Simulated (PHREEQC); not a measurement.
Part of a PHREEQC output (ion-association model, wateq4f.dat) (species under 1e-09 mol/kgw left out):

```
Initial solution 1.

-----------------------------Solution composition------------------------------

	Elements           Molality       Moles

	Al                2.550e-05   2.550e-05
	Ca                1.340e-02   1.340e-02
	Cl                3.400e-03   3.400e-03
	Fe(3)             4.420e-04   4.420e-04
	K                 2.300e-03   2.300e-03
	Mg                2.520e-03   2.520e-03
	Na                1.900e-02   1.900e-02
	S(6)              2.650e-02   2.650e-02

----------------------------Description of solution----------------------------

                                       pH  =   3.140
                                       pe  =   8.700
                        Activity of water  =   0.999
                 Ionic strength (mol/kgw)  =   6.892e-02
                       Mass of water (kg)  =   1.000e+00
                 Total alkalinity (eq/kg)  =  -2.355e-03
                       Temperature (°C)  =  25.00
                  Electrical balance (eq)  =  -3.860e-04
 Percent error, 100*(Cat-|An|)/(Cat+|An|)  =  -0.47
                               Iterations  =   7
                                  Total H  = 1.110141e+02
                                  Total O  = 5.561231e+01

----------------------------Distribution of species----------------------------

                                               Log       Log       Log    mole V
   Species          Molality    Activity  Molality  Activity     Gamma  cm³/mol

   H+              8.618e-04   7.244e-04    -3.065    -3.140    -0.075      0.00
   H2O             5.551e+01   9.990e-01     1.744    -0.000     0.000     18.07
Al            2.550e-05
   AlSO4+          1.820e-05   1.458e-05    -4.740    -4.836    -0.096     (0)
   Al(SO4)2-       4.394e-06   3.519e-06    -5.357    -5.454    -0.096     (0)
   Al+3            2.881e-06   6.039e-07    -5.541    -6.219    -0.678     (0)
   AlOH+2          1.919e-08   8.272e-09    -7.717    -8.082    -0.365     (0)
   AlHSO4+2        2.257e-09   9.364e-10    -8.646    -9.029    -0.382     (0)
Ca            1.340e-02
   Ca+2            8.104e-03   3.514e-03    -2.091    -2.454    -0.363     (0)
   CaSO4           5.268e-03   5.352e-03    -2.278    -2.271     0.007     (0)
   CaHSO4+         2.830e-05   2.271e-05    -4.548    -4.644    -0.096     (0)
Cl            3.400e-03
   Cl-             3.399e-03   2.689e-03    -2.469    -2.570    -0.102     (0)
   FeCl+2          5.549e-07   2.344e-07    -6.256    -6.630    -0.374     (0)
   FeCl2+          3.508e-09   2.816e-09    -8.455    -8.550    -0.096     (0)
Fe(3)         4.420e-04
   FeSO4+          2.997e-04   2.416e-04    -3.523    -3.617    -0.094     (0)
   FeOH+2          6.084e-05   2.570e-05    -4.216    -4.590    -0.374     (0)
   Fe(SO4)2-       5.027e-05   4.035e-05    -4.299    -4.394    -0.096     (0)
   Fe(OH)2+        1.448e-05   1.174e-05    -4.839    -4.930    -0.091     (0)
   Fe+3            1.377e-05   2.887e-06    -4.861    -5.540    -0.678     (0)
   FeHSO4+2        1.130e-06   4.687e-07    -5.947    -6.329    -0.382     (0)
   Fe2(OH)2+4      6.000e-07   1.778e-08    -6.222    -7.750    -1.528     (0)
   FeCl+2          5.549e-07   2.344e-07    -6.256    -6.630    -0.374     (0)
   Fe3(OH)4+5      1.065e-08   4.360e-11    -7.973   -10.360    -2.388     (0)
   FeCl2+          3.508e-09   2.816e-09    -8.455    -8.550    -0.096     (0)
   Fe(OH)3         2.052e-09   2.085e-09    -8.688    -8.681     0.007     (0)
K             2.300e-03
   K+              2.186e-03   1.729e-03    -2.660    -2.762    -0.102     (0)
   KSO4-           1.144e-04   9.272e-05    -3.941    -4.033    -0.091     (0)
Mg            2.520e-03
   Mg+2            1.410e-03   6.304e-04    -2.851    -3.200    -0.349     (0)
   MgSO4           1.110e-03   1.128e-03    -2.955    -2.948     0.007     (0)
Na            1.900e-02
   Na+             1.830e-02   1.473e-02    -1.737    -1.832    -0.094     (0)
   NaSO4-          6.954e-04   5.635e-04    -3.158    -3.249    -0.091     (0)
S(6)          2.650e-02
   SO4-2           1.818e-02   7.633e-03    -1.740    -2.117    -0.377     (0)
   CaSO4           5.268e-03   5.352e-03    -2.278    -2.271     0.007     (0)
   MgSO4           1.110e-03   1.128e-03    -2.955    -2.948     0.007     (0)
   NaSO4-          6.954e-04   5.635e-04    -3.158    -3.249    -0.091     (0)
   HSO4-           6.713e-04   5.376e-04    -3.173    -3.270    -0.096     (0)
   FeSO4+          2.997e-04   2.416e-04    -3.523    -3.617    -0.094     (0)
   KSO4-           1.144e-04   9.272e-05    -3.941    -4.033    -0.091     (0)
   Fe(SO4)2-       5.027e-05   4.035e-05    -4.299    -4.394    -0.096     (0)
   CaHSO4+         2.830e-05   2.271e-05    -4.548    -4.644    -0.096     (0)
   AlSO4+          1.820e-05   1.458e-05    -4.740    -4.836    -0.096     (0)
   Al(SO4)2-       4.394e-06   3.519e-06    -5.357    -5.454    -0.096     (0)
   FeHSO4+2        1.130e-06   4.687e-07    -5.947    -6.329    -0.382     (0)
   AlHSO4+2        2.257e-09   9.364e-10    -8.646    -9.029    -0.382     (0)

------------------------------Saturation indices-------------------------------

  Phase               SI** log IAP   log K(298 K,   1 atm)

  Al(OH)3(a)       -7.60      3.20   10.80  Al(OH)3
  AlumK            -8.05    -13.22   -5.17  KAl(SO4)2:12H2O
  Alunite          -5.42     -6.82   -1.40  KAl3(SO4)2(OH)6
  Basaluminite    -18.30      4.40   22.70  Al4(OH)10SO4
  Boehmite         -5.38      3.20    8.58  AlOOH
  Brucite         -13.76      3.08   16.84  Mg(OH)2
  Diaspore         -3.68      3.20    6.88  AlOOH
  Epsomite         -3.18     -5.32   -2.14  MgSO4:7H2O
  Fe(OH)2.7Cl.3     5.21      2.17   -3.04  Fe(OH)2.7Cl0.3
  Fe(OH)3(a)       -1.01      3.88    4.89  Fe(OH)3
  Gibbsite         -4.91      3.20    8.11  Al(OH)3
  Goethite          4.88      3.88   -1.00  FeOOH
  Gypsum            0.01     -4.57   -4.58  CaSO4:2H2O
  H2(g)           -23.68    -26.83   -3.15  H2
  H2O(g)           -1.51     -0.00    1.51  H2O
  Halite           -5.98     -4.40    1.58  NaCl
  Hematite         11.77      7.76   -4.01  Fe2O3
  Jarosite(ss)      5.00     -4.83   -9.83  (K0.77Na0.03H0.2)Fe3(SO4)2(OH)6
  Jarosite-K        4.43     -4.78   -9.21  KFe3(SO4)2(OH)6
  Jarosite-Na       1.43     -3.85   -5.28  NaFe3(SO4)2(OH)6
  JarositeH         0.23     -5.16   -5.39  (H3O)Fe3(SO4)2(OH)6
  Jurbanite        -1.97     -5.20   -3.23  AlOHSO4
  Maghemite         1.37      7.76    6.39  Fe2O3
  Mirabilite       -4.67     -5.79   -1.11  Na2SO4:10H2O
  O2(g)           -35.83    -38.72   -2.89  O2
  Portlandite     -18.98      3.82   22.80  Ca(OH)2
  Thenardite       -5.60     -5.78   -0.18  Na2SO4

**For a gas, SI = log10(fugacity). Fugacity = pressure * phi / 1 atm.
  For ideal gases, phi = 1.
```

Q: What share of the Na does its main species hold, and what mean charge does dissolved Na carry?

A: Na+ holds 96 % of the Na; over all its species the charge per Na is 0.93.

Precipitation was switched off in this run. Examples of supersaturated solids here: Jarosite-K, Jarosite-Na. Others may be too. Species that the database lacks are ignored. Rows of some solids may be left out of the saturation table.
